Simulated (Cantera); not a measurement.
Source: NASA polynomial tables (part measured, part estimated), evaluated in Cantera. Values are per mole of reaction as written; species without (g) are pure solids or liquids, kept so even where they would boil at 1 bar.

2 NH3(g) + 3 ZrO2(g) ⇌ 3 H2O2(g) + 3 Zr + N2(g)

| T (K) | ΔH° (kJ) | ΔS° (J/K) | ΔG° (kJ) | log10 K | condensed phases |
|---|---|---|---|---|---|
| 300 | 541.6 | -194.8 | 600.0 | -104.47 | Zr(α) |
| 498 | 545.7 | -184.2 | 637.4 | -66.86 | Zr(α) |
| 573 | 547.3 | -181.2 | 651.1 | -59.36 | Zr(α) |
| 648 | (withheld) | (withheld) | (withheld) | (withheld) | Zr(α) |
| 723 | 550.6 | -176.1 | 677.9 | -48.98 | Zr(α) |
| 798 | 552.5 | -173.6 | 691.0 | -45.23 | Zr(α) |
| 873 | 554.5 | -171.2 | 704.0 | -42.12 | Zr(α) |
| 948 | 556.7 | -168.8 | 716.7 | -39.49 | Zr(α) |
| 1023 | 559.1 | -166.4 | 729.3 | -37.24 | Zr(α) |
| 1098 | (withheld) | (withheld) | (withheld) | (withheld) | Zr(α) |
| 1173 | (withheld) | (withheld) | (withheld) | (withheld) | Zr(β) |
| 1248 | 577.8 | -149.8 | 764.8 | -32.01 | Zr(β) |

Q: Complete the blanks.

A: 
- 648, ΔH° (kJ): 548.9
- 648, ΔS° (J/K): -178.6
- 648, ΔG° (kJ): 664.6
- 648, log10 K: -53.57
- 1098, ΔH° (kJ): 561.6
- 1098, ΔS° (J/K): -164.0
- 1098, ΔG° (kJ): 741.7
- 1098, log10 K: -35.28
- 1173, ΔH° (kJ): 576.0
- 1173, ΔS° (J/K): -151.3
- 1173, ΔG° (kJ): 753.5
- 1173, log10 K: -33.55
